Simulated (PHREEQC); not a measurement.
Consider water at 25 °C with 0.0034 mol/kgw HF, 0.00066 mol/kgw NH4HF2, 0.00094 mol/kgw H2SiF6 and 0.00063 mol/kgw HCl. Closed to the air; pH follows from the charge balance.

Model: ion-association model, phreeqc.dat, run in PHREEQC.

Problem. Give the saturation index SI = log(IAP/K) of Chalcedony (SiO2), SiO2(a) (SiO2), Quartz (SiO2), before anything precipitates. Which could form?

Solution. Chalcedony -1.33; SiO2(a) -2.17; Quartz -0.90. All of them are undersaturated. (pH 2.57.)

SiF6-2 is the database's only silicon fluoride.

A positive SI says that a solid can form, not how fast.
